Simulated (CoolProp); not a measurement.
The fluid at 298.15 K and 0.72 MPa is compressed adiabatically to 1.86 MPa with isentropic efficiency 0.7. The same conditions are run with several fluids, on thermodynamics alone (safety and materials aside).

Computed with CoolProp (reference Helmholtz-energy equation of state of each fluid (CH2F2 (R32): Tillner-Roth 1997; R404A: Lemmon 2003; R143a: Lemmon and Jacobsen 2000; C2F6 (R116): Lemmon 2006; R1123: Akasaka 2020)). Blends and air are pseudo-pure fits.

```tsv
fluid	work (kJ/kg)	final temperature (K)	final density (kg/m³)
CH2F2 (R32)	…	376.5	34.4
R404A	30.0	343.3	80.8
R143a	35.0	…	…
C2F6 (R116)	22.6	…	…
R1123	…	…	…
```

Complete the blanks.


- CH2F2 (R32), work (kJ/kg): 63.5
- R143a, final temperature (K): 346.0
- R143a, final density (kg/m³): 68.6
- C2F6 (R116), final temperature (K): 333.5
- C2F6 (R116), final density (kg/m³): 108
- R1123, work (kJ/kg): 38.8
- R1123, final temperature (K): 350.4
- R1123, final density (kg/m³): 60.1
